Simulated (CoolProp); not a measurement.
A single-stage vapour-compression cycle with the fluid: evaporating at 284.15 K (dew point), condensing at 330.15 K (bubble point), superheat 8 K, subcooling 2 K, compressor efficiency 0.65, no pressure losses. The same conditions are run with several fluids, on thermodynamics alone (safety and materials aside).

The numbers come from the reference Helmholtz-energy equation of state of each fluid (c-C4F8 (RC318): Platzer 1990; R11: Jacobsen 1992; R1234yf: Lemmon 2022; chlorine: Thol 2021; R1234ze(E): Thol 2016; R227EA: Lemmon 2016) in CoolProp. The equations of Platzer and Polt are older, rougher fits.

**Question.** Rank c-C4F8 (RC318), R11, R1234yf, chlorine, R1234ze(E), R227EA by cooling COP, highest first.

**Answer.** R11 (3.51), chlorine (3.29), R1234ze(E) (3.09), R1234yf (2.90), c-C4F8 (RC318) (2.84), R227EA (2.82)

| fluid | pressure ratio | discharge temperature (K) | refrigerating effect (kJ/kg) | volumetric capacity (kJ/m³) |
|---|---|---|---|---|
| c-C4F8 (RC318) | 4.00 | 330.1 | 66.5 | 1140 |
| R11 | 4.57 | 367.8 | 151 | 554 |
| R1234yf | 3.40 | 344.1 | 101 | 2410 |
| chlorine | 3.25 | 432.0 | 218 | 3580 |
| R1234ze(E) | 3.72 | 347.3 | 122 | 1990 |
| R227EA | 3.78 | 335.1 | 72.5 | 1610 |

The compression ends wet for: c-C4F8 (RC318).
